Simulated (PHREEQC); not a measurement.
**Cooling-tower water: speciation**

Synthetic water in mg/L, 25 °C, pH 6.32, pe 11:

```
constituent               mg/L
-----------------------  -----
Na                         260
K                         37.9
Ca                         101
Mg                        6.19
Cl                        49.8
S(6) as SO4                271
Alkalinity as HCO3         697
O(0) (dissolved oxygen)  0.357
Br                       0.666
Sr                       0.259
Cu(2)                     4.48
Cd                        3.19
```

Valence states are taken as typed.

The numbers come from PHREEQC with the ion-association model, wateq4f.dat.

Task: Give the saturation index SI = log(IAP/K) of Brochantite (Cu4(OH)6SO4), Tenorite (CuO), Celestite (SrSO4), Malachite (Cu2(OH)2CO3), before anything precipitates. Which could form?

Result: Brochantite -1.32; Tenorite -0.24; Celestite -2.10; Malachite +1.28. Supersaturated: Malachite. (pH 6.32.)

The database's cadmium carbonate complexes are estimates of doubtful size.

A positive SI says that a solid can form, not how fast.
